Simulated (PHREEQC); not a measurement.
Arsenic or selenium liquor: an equilibrium model

Dissolve 0.0014 mol/kgw H3AsO3, 9.1e-05 mol/kgw ZnSO4 and 0.00023 mol/kgw NaCl at 25 °C. Closed to the air; pH follows from the charge balance.

All values are PHREEQC results (ion-association model, wateq4f.dat), not measurements.

Precipitation was switched off in this run.

What pH does the model give?

pH 5.98.

In which forms is Zn present?

Zn+2 98 %, ZnSO4 1.7 % of the Zn.
